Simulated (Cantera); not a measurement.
Mixture: 3.45 % C2H4, 20.3 % O2, 76.3 % N2, at 900000 Pa, adiabatic and at constant pressure. Ignition delay is the time to a rise of 400 K.

Model: GRI-Mech 3.0 (53 species, 325 reactions), integrated in Cantera. GRI-Mech 3.0 was tuned for natural gas; its chemistry of ethylene as a main component is partial and can be far from experiment.

### Question
Predict: delay at 1073 K; delay at 1223 K; delay at 1373 K; delay at 1523 K; delay at 1673 K; apparent activation energy between 1598 and 1748 K.

### Answer
- delay at 1073 K = 20.8 ms
- delay at 1223 K = 0.534 ms
- delay at 1373 K = 26.0 µs
- delay at 1523 K = 6.57 µs
- delay at 1673 K = 3.21 µs
- apparent activation energy between 1598 and 1748 K = 91 kJ/mol
